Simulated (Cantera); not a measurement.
Mixture: 10.6 % C₂H₄, 18.7 % O₂, 70.6 % N₂, equivalence ratio 1.7, at 1000000 Pa, adiabatic and at constant volume. Ignition delay is the time to a rise of 400 K.

Computed with Cantera and GRI-Mech 3.0 (53 species, 325 reactions). GRI-Mech 3.0 was tuned for natural gas; its chemistry of ethylene as a main component is partial and can be far from experiment.

Predict: delay at 1000 K; delay at 1075 K; delay at 1150 K; delay at 1225 K; delay at 1300 K; delay at 1375 K; delay at 1450 K; apparent activation energy between 1300 and 1450 K.


| Item | Result |
|---|---|
| delay at 1000 K | 74.2 ms |
| delay at 1075 K | 17.5 ms |
| delay at 1150 K | 3.24 ms |
| delay at 1225 K | 0.505 ms |
| delay at 1300 K | 91.5 µs |
| delay at 1375 K | 21.8 µs |
| delay at 1450 K | 7.66 µs |
| apparent activation energy between 1300 and 1450 K | 260 kJ/mol |
